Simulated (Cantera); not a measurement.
Input (Python, Cantera):

```python
import numpy as np
import cantera as ct

gas = ct.Solution("gri30.yaml")


def delay(T, t_max=10):
    gas.TPX = T, 3200000, {'C2H4': 1, 'O2': 1.76, 'N2': 6.64}
    reactor = ct.IdealGasConstPressureReactor(gas, clone=False)
    net = ct.ReactorNet([reactor])
    net.rtol, net.atol = 1e-8, 1e-16
    while net.time < t_max:
        t_old, T_old = net.time, reactor.T
        net.step()
        if reactor.T > T + 400:  # ignition: a rise of 400 K
            return t_old + (T + 400 - T_old) / (reactor.T - T_old) * (net.time - t_old)
    return np.nan


taus = []
for T in [1175, 1250, 1325, 1400, 1475, 1550, 1625, 1700, 1775]:
    taus.append(delay(T))
    print(f"T0 = {T:6g} K   tau = {taus[-1]:.4e} s")
```

It prints:

```
T0 =   1175 K   tau = 1.3789e-03 s
T0 =   1250 K   tau = 3.1790e-04 s
T0 =   1325 K   tau = 7.0800e-05 s
T0 =   1400 K   tau = 1.8073e-05 s
T0 =   1475 K   tau = 5.5620e-06 s
T0 =   1550 K   tau = 2.2153e-06 s
T0 =   1625 K   tau = 1.1773e-06 s
T0 =   1700 K   tau = 7.5521e-07 s
T0 =   1775 K   tau = 5.3967e-07 s
```

Model: GRI-Mech 3.0 (53 species, 325 reactions), integrated in Cantera. GRI-Mech 3.0 was tuned for natural gas; its chemistry of ethylene as a main component is partial and can be far from experiment. The pressure lies above the range GRI-Mech 3.0 was tuned for (to about 10 atm).
